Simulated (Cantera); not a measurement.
A Cantera script and its output.

```python
import numpy as np
import cantera as ct

gas = ct.Solution("gri30.yaml")
gas.TPX = 525, 29000, {'C2H4': 1, 'O2': 4.55, 'N2': 22}
flame = ct.FreeFlame(gas, width=0.095)
flame.set_refine_criteria(ratio=3, slope=0.08, curve=0.16)
flame.transport_model = "mixture-averaged"
flame.solve(loglevel=0, auto=True)
z, T = flame.grid, flame.T
thick = (T[-1] - T[0]) / np.gradient(T, z).max()
show = ['C2H4', 'O2', 'O', 'H2', 'CH3', 'H']
print(f"laminar burning velocity  {flame.velocity[0] * 100:.3f} cm/s")
print(f"burnt temperature         {T[-1]:.1f} K")
print(f"thermal thickness         {thick * 1e3:.4f} mm")
print(f"grid points               {len(z)}")
z0 = z[flame.heat_release_rate.argmax()]
print(f"{'z/mm':>9s}{'T/K':>9s}{'u/(m/s)':>9s}" + "".join(f"{s:>11s}" for s in show))
rows = []
for k in (-3, -2, -1.5, -1, -0.5, -0.25, 0, 0.25, 0.5, 1, 2, 4, 8):
    zz = z0 + k * thick
    rows.append([k * thick, np.interp(zz, z, T), np.interp(zz, z, flame.velocity),
                 *(np.interp(zz, z, flame.X[gas.species_index(s)]) for s in show)])
    print(f"{rows[-1][0] * 1e3:9.3f}{rows[-1][1]:9.1f}{rows[-1][2]:9.3f}" + "".join(f"{x:11.3e}" for x in rows[-1][3:]))
```

Result:

```
laminar burning velocity  108.531 cm/s
burnt temperature         1862.1 K
thermal thickness         1.1999 mm
grid points               133
     z/mm      T/K  u/(m/s)       C2H4         O2          O         H2        CH3          H
   -3.600    525.0    1.086  3.629e-02  1.651e-01  1.260e-13  1.687e-04  6.746e-10  6.376e-14
   -2.400    525.5    1.087  3.627e-02  1.650e-01  2.045e-11  5.789e-04  1.095e-08  1.155e-11
   -1.800    527.5    1.092  3.623e-02  1.648e-01  3.945e-10  1.107e-03  5.036e-08  2.747e-10
   -1.200    543.4    1.127  3.593e-02  1.636e-01  1.375e-08  2.260e-03  3.816e-07  2.030e-08
   -0.600    736.8    1.540  3.031e-02  1.491e-01  4.064e-06  4.751e-03  4.992e-05  2.881e-05
   -0.300   1033.8    2.181  1.852e-02  1.248e-01  7.145e-05  6.328e-03  2.771e-04  4.536e-04
    0.000   1329.4    2.827  5.250e-03  9.666e-02  7.437e-04  6.817e-03  3.101e-04  1.847e-03
    0.300   1466.6    3.125  4.380e-04  7.960e-02  3.136e-03  5.293e-03  5.830e-05  3.546e-03
    0.600   1505.9    3.204  1.492e-05  7.217e-02  5.406e-03  3.837e-03  3.664e-06  4.811e-03
    1.200   1550.1    3.282  1.205e-08  6.584e-02  6.840e-03  3.192e-03  1.759e-08  5.937e-03
    2.400   1612.0    3.393  1.511e-13  6.119e-02  6.807e-03  3.215e-03  4.063e-12  5.730e-03
    4.800   1682.7    3.525  1.341e-19  5.880e-02  5.417e-03  2.714e-03  6.378e-17  3.903e-03
    9.599   1750.7    3.651  7.372e-29  5.754e-02  3.483e-03  1.838e-03  1.718e-18  1.930e-03
```

Model: GRI-Mech 3.0 (53 species, 325 reactions), integrated in Cantera. GRI-Mech 3.0 was tuned for natural gas; its chemistry of ethylene as a main component is partial and can be far from experiment. Burning velocities carry a grid error of a few per cent, more on coarse grids.
